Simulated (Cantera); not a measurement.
An isothermal, constant-pressure homogeneous reactor starts with CH4 : CO2 : H2 : N2 = 1 : 2.5 : 0.38 : 0.084 (molar parts), at 2075 K and 0.168 atm.

Model: GRI-Mech 3.0 (53 species, 325 reactions), integrated in Cantera.

One state of this run: x CH4 = 2.67e-11; x CO2 = 0.0794; x H2 = 0.225; x C2H2 = <1e-12; x HO2 = 2.89e-10; x O = 2.63e-6; x CH2 = <1e-12. x: mole fraction; the columns are a selection and need not sum to one.

### Question
Which value of t (s) does it belong to?
A. 0.000375
B. 2.00e-5
C. 0.00162
D. 10.7

### Answer
D, 10.7
